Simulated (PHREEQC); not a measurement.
Part of a PHREEQC output (ion-association model, wateq4f.dat) (species under 1e-09 mol/kgw left out):

```
Initial solution 1.

-----------------------------Solution composition------------------------------

	Elements           Molality       Moles

	Cd                4.100e-01   4.100e-01
	Cl                9.013e-01   9.013e-01
	F                 9.300e-02   9.300e-02
	Na                1.730e-01   1.730e-01
	Zn                6.400e-04   6.400e-04

----------------------------Description of solution----------------------------

                                       pH  =   6.107      Charge balance
                                       pe  =   4.000
                        Activity of water  =   0.983
                 Ionic strength (mol/kgw)  =   4.803e-01
                       Mass of water (kg)  =   1.000e+00
                 Total alkalinity (eq/kg)  =  -7.002e-14
                       Temperature (°C)  =  10.00
                  Electrical balance (eq)  =  -2.577e-11
 Percent error, 100*(Cat-|An|)/(Cat+|An|)  =  -0.00
                               Iterations  =   8
                                  Total H  = 1.110125e+02
                                  Total O  = 5.550627e+01

----------------------------Distribution of species----------------------------

                                               Log       Log       Log    mole V
   Species          Molality    Activity  Molality  Activity     Gamma  cm³/mol

   H+              1.016e-06   7.822e-07    -5.993    -6.107    -0.114      0.00
   OH-             5.727e-09   3.675e-09    -8.242    -8.435    -0.193     (0)
   H2O             5.551e+01   9.828e-01     1.744    -0.008     0.000     18.02
Cd            4.100e-01
   CdCl+           2.217e-01   1.636e-01    -0.654    -0.786    -0.132     (0)
   CdCl2           1.313e-01   1.466e-01    -0.882    -0.834     0.048     (0)
   Cd+2            2.674e-02   7.924e-03    -1.573    -2.101    -0.528     (0)
   CdCl3-          2.253e-02   1.662e-02    -1.647    -1.779    -0.132     (0)
   CdF+            7.054e-03   5.204e-03    -2.152    -2.284    -0.132     (0)
   CdF2            6.106e-04   6.820e-04    -3.214    -3.166     0.048     (0)
   CdOHCl          5.428e-05   6.063e-05    -4.265    -4.217     0.048     (0)
   CdOH+           3.479e-07   2.567e-07    -6.459    -6.591    -0.132     (0)
   Cd2OH+3         1.872e-07   1.213e-08    -6.728    -7.916    -1.189     (0)
Cl            9.013e-01
   Cl-             3.493e-01   2.279e-01    -0.457    -0.642    -0.185     (0)
   CdCl+           2.217e-01   1.636e-01    -0.654    -0.786    -0.132     (0)
   CdCl2           1.313e-01   1.466e-01    -0.882    -0.834     0.048     (0)
   CdCl3-          2.253e-02   1.662e-02    -1.647    -1.779    -0.132     (0)
   ZnCl+           5.669e-05   3.735e-05    -4.246    -4.428    -0.181     (0)
   CdOHCl          5.428e-05   6.063e-05    -4.265    -4.217     0.048     (0)
   ZnCl2           7.489e-06   8.365e-06    -5.126    -5.078     0.048     (0)
   ZnCl3-          2.953e-06   1.945e-06    -5.530    -5.711    -0.181     (0)
   ZnOHCl          1.037e-06   1.159e-06    -5.984    -5.936     0.048     (0)
   ZnCl4-2         8.715e-07   1.961e-07    -6.060    -6.708    -0.648     (0)
F             9.300e-02
   F-              8.129e-02   5.217e-02    -1.090    -1.283    -0.193     (0)
   CdF+            7.054e-03   5.204e-03    -2.152    -2.284    -0.132     (0)
   NaF             3.266e-03   3.647e-03    -2.486    -2.438     0.048     (0)
   CdF2            6.106e-04   6.820e-04    -3.214    -3.166     0.048     (0)
   ZnF+            1.001e-04   7.384e-05    -4.000    -4.132    -0.132     (0)
   HF              4.219e-05   4.713e-05    -4.375    -4.327     0.048     (0)
   HF2-            1.271e-05   8.155e-06    -4.896    -5.089    -0.193     (0)
   H2F2            8.738e-09   9.759e-09    -8.059    -8.011     0.048     (0)
Na            1.730e-01
   Na+             1.697e-01   1.215e-01    -0.770    -0.915    -0.145     (0)
   NaF             3.266e-03   3.647e-03    -2.486    -2.438     0.048     (0)
Zn            6.400e-04
   Zn+2            4.708e-04   1.222e-04    -3.327    -3.913    -0.586     (0)
   ZnF+            1.001e-04   7.384e-05    -4.000    -4.132    -0.132     (0)
   ZnCl+           5.669e-05   3.735e-05    -4.246    -4.428    -0.181     (0)
   ZnCl2           7.489e-06   8.365e-06    -5.126    -5.078     0.048     (0)
   ZnCl3-          2.953e-06   1.945e-06    -5.530    -5.711    -0.181     (0)
   ZnOHCl          1.037e-06   1.159e-06    -5.984    -5.936     0.048     (0)
   ZnCl4-2         8.715e-07   1.961e-07    -6.060    -6.708    -0.648     (0)
   ZnOH+           6.886e-08   5.080e-08    -7.162    -7.294    -0.132     (0)
   Zn(OH)2         2.174e-09   2.429e-09    -8.663    -8.615     0.048     (0)

------------------------------Saturation indices-------------------------------

  Phase               SI** log IAP   log K(283 K,   1 atm)

  Cd(gamma)       -24.40    -10.10   14.29  Cd
  Cd(OH)2          -3.55     10.10   13.65  Cd(OH)2
  Cd(OH)2(a)       -4.44     10.10   14.54  Cd(OH)2
  CdCl2            -2.88     -3.39   -0.51  CdCl2
  CdCl2:2.5H2O     -1.40     -3.40   -2.01  CdCl2:2.5H2O
  CdCl2:H2O        -1.75     -3.39   -1.64  CdCl2:H2O
  CdF2             -2.06     -4.67   -2.60  CdF2
  CdMetal         -24.29    -10.10   14.19  Cd
  CdOHCl           -0.45      3.36    3.81  CdOHCl
  H2(g)           -20.21    -23.30   -3.08  H2
  H2O(g)           -1.93     -0.01    1.92  H2O
  Halite           -3.10     -1.56    1.55  NaCl
  Monteponite      -4.63     10.10   14.73  CdO
  O2(g)           -48.14    -50.90   -2.77  O2
  Zincite(c)       -3.70      8.29   11.99  ZnO
  Zn(OH)2-a        -4.16      8.29   12.45  Zn(OH)2
  Zn(OH)2-b        -3.46      8.29   11.75  Zn(OH)2
  Zn(OH)2-c        -3.91      8.29   12.20  Zn(OH)2
  Zn(OH)2-e        -3.21      8.29   11.50  Zn(OH)2
  Zn(OH)2-g        -3.42      8.29   11.71  Zn(OH)2
  Zn2(OH)3Cl       -5.37      9.83   15.20  Zn2(OH)3Cl
  Zn5(OH)8Cl2     -10.56     27.94   38.50  Zn5(OH)8Cl2
  ZnCl2           -12.91     -5.20    7.71  ZnCl2
  ZnF2             -5.47     -6.48   -1.01  ZnF2
  ZnMetal         -39.10    -11.91   27.19  Zn
  ZnO(a)           -3.02      8.29   11.31  ZnO

**For a gas, SI = log10(fugacity). Fugacity = pressure * phi / 1 atm.
  For ideal gases, phi = 1.
```

What share of the Cd does its main species hold, and what mean charge does dissolved Cd carry?

CdCl+ holds 54 % of the Cd; over all its species the charge per Cd is 0.63.

This is a speciation only: nothing precipitates in the calculation. Away from 25 °C the constants follow the database's enthalpies or fits; those with neither stay at their 25 °C values. Rows of some solids may be left out of the saturation table. The pe isn't typed and stays at its default of 4, so the indices of metals, sulfur and redox gases mean little. Solids whose constants lack an enthalpy keep their 25 °C log K in the table.
